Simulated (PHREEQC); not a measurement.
Predominance of Fe at 25 °C: total Fe 2e-05 mol/kgw, Cl 0.029, in an inert sodium salt; pH is set by adding NaOH or an inert acid, and the ionic strength runs from 0.088 to 0.22 mol/kgw over the map. No CO2 enters from the air. The second axis is log10 of total F in mol/kgw; Fe is present as Fe(3), under 0.21 atm of O2. The run lets Hematite precipitate or redissolve, and no other solid.  Each point names the form that holds most of the Fe.

The numbers come from PHREEQC with the ion-association model, wateq4f.dat.

```
log total F | pH from 1 to 9 in steps of 0.67
  -2.6 | 3 4 1 1 1 1 1 1 1 1 1 1 1
 -2.93 | 3 3 1 1 1 1 1 1 1 1 1 1 1
 -3.27 | 3 1 1 1 1 1 1 1 1 1 1 1 1
  -3.6 | 3 1 1 1 1 1 1 1 1 1 1 1 1
 -3.93 | 2 1 1 1 1 1 1 1 1 1 1 1 1
 -4.27 | 2 1 1 1 1 1 1 1 1 1 1 1 1
  -4.6 | 2 1 1 1 1 1 1 1 1 1 1 1 1
 -4.93 | 2 1 1 1 1 1 1 1 1 1 1 1 1
 -5.27 | 2 1 1 1 1 1 1 1 1 1 1 1 1
  -5.6 | 2 1 1 1 1 1 1 1 1 1 1 1 1
 -5.93 | 2 1 1 1 1 1 1 1 1 1 1 1 1
 -6.27 | 2 1 1 1 1 1 1 1 1 1 1 1 1
  -6.6 | 2 1 1 1 1 1 1 1 1 1 1 1 1
```

Key: 1 = Hematite (solid), 2 = Fe+3, 3 = FeF+2, 4 = FeF2+.

Phases and species missing from the database can't appear, and slow reactions may keep a real system off this map. Fluoro complexes past AlF4- and FeF3 are missing from the database.
